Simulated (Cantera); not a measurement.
Charge: 1 mol acetone, 1.2 mol NH3, equilibrated at 2550 °C and 525 Torr.

Cantera equilibrium calculation (NASA polynomials, part measured and part estimated; ideal gas, pure solids and liquids). Candidate condensed phases: C, C6H6, C7H8, C8H18, H2O; 136 gas species. The feed counts by its element totals alone. Rates play no part.

Base state: H2 0.634, CO 0.150, H 0.0844, N2 0.0716, HCN 0.0308, C2H2 (acetylene) 0.0228, HNC 0.00501, C2H 0.000398 (mole fractions); condensed: C(graphite).

What changes in the equilibrium state with this change: acetone replaced by CH3OH?


```csv
species,before,after
H2,0.634,0.632
CO,0.150,0.177
N2,0.0716,0.106
HCN,0.0308,0.000180
C2H2 (acetylene),0.0228,5.25e-7
H,0.0844,0.0842
C4H2,0.000342,<1e-9
C3,5.97e-5,<1e-9
C2H2 (vinylidene),4.66e-5,1.07e-9
"C(graphite), mol",1.43,0
```

What changes in the equilibrium state with this change: pressure from 525 Torr to 7.50 Torr?


```
species            before     after
----------------  -------  --------
H                  0.0844     0.484
H2                  0.634     0.298
CO                  0.150     0.117
C2H2 (acetylene)   0.0228    0.0107
HCN                0.0308    0.0190
N2                 0.0716    0.0579
CH4               2.68e-5   8.44e-8
C5                6.18e-7   4.33e-5
C3                5.97e-5   0.00418
C2                5.86e-6  0.000410
C                 1.21e-5  0.000846
C(graphite), mol     1.43      1.44
```
